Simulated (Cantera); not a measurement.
A closed system holds: 1 mol CO, 0.01 mol NH₃, held at 2550 K and 16.0 bar.

Equilibrium computed with Cantera from the NASA thermochemical tables; the gas is ideal and each condensed phase is pure. Candidate condensed phases: C, C₆H₆, C₇H₈, C₈H₁₈, H₂O; 136 gas species. Equilibrium is a limit: real reactors are often held back by kinetics, nucleation or transport.

Base state: CO 0.980, H₂ 0.0141, N₂ 0.00480, H 0.000926, CO₂ 0.000201, HCN 0.000171, HNC 2.12e-5, H₂O 1.83e-5 (mole fractions); condensed: gas only.

What changes in the equilibrium state with this change: 1.1 mol H₂S added?


| species | before | after |
|---|---|---|
| CO | 0.980 | 0.381 |
| H₂ | 0.0141 | 0.322 |
| S₂ | 0 | 0.141 |
| H₂S | 0 | 0.0885 |
| SH | 0 | 0.0396 |
| S | 0 | 0.00506 |
| CS₂ | 0 | 0.00459 |
Further candidate phases: H₂SO₄, S.

What changes in the equilibrium state with this change: CO replaced by CH₄?


| species | before | after |
|---|---|---|
| H₂ | 0.0141 | 0.973 |
| C₂H₂ (acetylene) | 1.27e-5 | 0.0129 |
| H | 0.000926 | 0.00769 |
| CO | 0.980 | 0 |
| CO₂ | 0.000201 | 0 |
| C₂H₄ | 1.75e-9 | 0.000123 |
| C(graphite), mol | 0 | 0.936 |

What changes in the equilibrium state with this change: pressure from 16.0 bar to 1.10 bar?


```tsv
species	before	after
CO	0.980	0.979
H₂	0.0141	0.0130
N₂	0.00480	0.00487
H	0.000926	0.00339
C₂H₂ (acetylene)	1.27e-5	8.95e-7
H₂O	1.83e-5	4.17e-6
CO₂	0.000201	4.97e-5
HNC	2.12e-5	5.68e-6
```
